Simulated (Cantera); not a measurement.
What does this Cantera script print?

```python
import numpy as np
import cantera as ct

gas_names = """
    CrO3 NO NO2 N2
""".split()
cond_names = """
    Cr2N(s) CrN(s) Cr2O3(s) Cr2O3(L)
""".split()


# ... load() reads the species with a 1 bar reference pressure and builds the phases ...
species = {s.name: s for s in load("nasa_gas.yaml", gas_names) + load("nasa_condensed.yaml", cond_names)}
# Each term lists the table entries of one substance; the one whose range holds T is used.
reactions = {
    '2 CrO3(g) + 8 NO(g) = Cr2N + 7 NO2(g)':
        [(-2, ['CrO3']), (-8, ['NO']), (1, ['Cr2N(s)']), (7, ['NO2'])],
    '4 CrN + 6 NO2(g) = 4 CrO3(g) + 5 N2(g)':
        [(-4, ['CrN(s)']), (-6, ['NO2']), (4, ['CrO3']), (5, ['N2'])],
    'Cr2O3 + 7 NO(g) = 2 CrN + 5 NO2(g)':
        [(-1, ['Cr2O3(s)', 'Cr2O3(L)']), (-7, ['NO']), (2, ['CrN(s)']), (5, ['NO2'])],
}


def pick(names, T):
    return next(species[n] for n in names if species[n].thermo.min_temp <= T <= species[n].thermo.max_temp)


results = []
for label, terms in reactions.items():
    print(label)
    print("     T/K   dH/kJ  dS/(J/K)   dG/kJ   log10 K")
    for T in [300, 1198, 1248, 1298, 1348, 1398, 1448, 1498]:
        used = [(nu, pick(names, T)) for nu, names in terms]
        dH = sum(nu * s.thermo.h(T) for nu, s in used) / 1e6
        dS = sum(nu * s.thermo.s(T) for nu, s in used) / 1e3
        dG = dH - T * dS / 1e3
        logK = -dG * 1e6 / (ct.gas_constant * T * np.log(10))
        results.append((label, T, dH, dS, dG, logK, [s.name for _, s in used]))
        print(f"{T:8g} {dH:8.1f} {dS:8.1f} {dG:8.1f} {logK:8.2f}")
```

It prints:

```
2 CrO3(g) + 8 NO(g) = Cr2N + 7 NO2(g)
     T/K   dH/kJ  dS/(J/K)   dG/kJ   log10 K
     300    -30.6   -472.4    111.1   -19.34
    1198    -16.7   -460.9    535.5   -23.35
    1248    -14.7   -459.3    558.5   -23.37
    1298    -12.6   -457.6    581.4   -23.40
    1348    -10.4   -456.0    604.2   -23.41
    1398     -8.2   -454.3    627.0   -23.43
    1448     -5.8   -452.7    649.7   -23.44
    1498     -3.4   -451.0    672.3   -23.44
4 CrN + 6 NO2(g) = 4 CrO3(g) + 5 N2(g)
     T/K   dH/kJ  dS/(J/K)   dG/kJ   log10 K
     300   -907.6    432.6  -1037.4   180.62
    1198   -948.2    372.0  -1393.8    60.77
    1248   -951.1    369.7  -1412.4    59.11
    1298   -954.0    367.4  -1430.8    57.58
    1348   -956.9    365.1  -1449.1    56.15
    1398   -960.0    362.9  -1467.3    54.82
    1448   -963.1    360.7  -1485.4    53.58
    1498   -966.3    358.5  -1503.4    52.42
Cr2O3 + 7 NO(g) = 2 CrN + 5 NO2(g)
     T/K   dH/kJ  dS/(J/K)   dG/kJ   log10 K
     300    432.5   -280.0    516.5   -89.93
    1198    428.5   -293.3    779.9   -34.00
    1248    429.0   -292.9    794.6   -33.26
    1298    429.4   -292.6    809.2   -32.56
    1348    429.9   -292.2    823.8   -31.92
    1398    430.4   -291.9    838.4   -31.33
    1448    430.9   -291.5    853.0   -30.77
    1498    431.5   -291.1    867.6   -30.25
```

Standard-state values (1 bar) from the NASA 1993 polynomials, evaluated with Cantera. Condensed species are held in their standard states even where they would react or evaporate.
